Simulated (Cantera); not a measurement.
An isothermal, constant-pressure homogeneous reactor starts with C2H4 : O2 : N2 = 0.0097 : 0.054 : 1 (molar parts), at 975 K and 825 Torr. Integrator tolerance rtol = 1e-08.

Cantera simulation using GRI-Mech 3.0 (53 species, 325 reactions); the numbers are that mechanism's predictions, not measurements. GRI-Mech 3.0 was tuned for natural gas; its chemistry of ethylene as a main component is partial and can be far from experiment. Below about 1000 K GRI-Mech 3.0 lacks low-temperature oxidation paths. The temperature is held fixed by assumption; the heat of reaction is taken as removed at once.

### Question
What does this change do: 0.013 parts H2O added?

### Answer
```json
[
 {"quantity": "x(C2H4) at 1.00 s", "before": "0.00912 (gas-phase equilibrium <1e-12)", "after": "9.20e-9 (gas-phase equilibrium <1e-12)"},
 {"quantity": "x(O2) at 1.00 s", "before": "0.0508 (gas-phase equilibrium 0.0234)", "after": "0.0282 (gas-phase equilibrium 0.0231)"},
 {"quantity": "x(H2O2) at 1.00 s", "before": "2.51e-11 (gas-phase equilibrium 5.94e-12)", "after": "8.73e-6 (gas-phase equilibrium 9.73e-12)"},
 {"quantity": "x(CH3) at 1.00 s", "before": "1.23e-10 (gas-phase equilibrium <1e-12)", "after": "1.10e-8 (gas-phase equilibrium <1e-12)"},
 {"quantity": "x(H) at 1.00 s", "before": "<1e-12 (gas-phase equilibrium <1e-12)", "after": "1.42e-7 (gas-phase equilibrium <1e-12)"}
]
```
